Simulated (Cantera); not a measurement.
Feed: 1 mol Si, 0.17 mol O₂, a varied amount of H₂, held at 1.50 bar.

Cantera equilibrium calculation (NASA polynomials, part measured and part estimated; ideal gas, pure solids and liquids). Candidate condensed phases: H₂O, Si, SiO₂; 18 gas species. Each liquid is taken as pure. Mutual solubility and eutectic melting of coexisting phases are not modelled. The tables hold silica as quartz up to 1696 K and as liquid above; real silica turns to tridymite and cristobalite and melts near 1996 K. The numbers say what is thermodynamically allowed, not how fast it happens.

**Question.** What condenses at these points (T in °C, n(H₂) in mol): (1375, 8.4); (1375, 18); (1675, 8.4); (1525, 8.4); (1575, 26)?

**Answer.** 
```csv
T (°C),n(H₂) in mol,condensed phases,Si condensed (%)
1375,8.4,Si + SiO₂,96.6
1375,18,Si + SiO₂,92.8
1675,8.4,Si,65.9
1525,8.4,Si + SiO₂,76.3
1575,26,Si,65.9
```
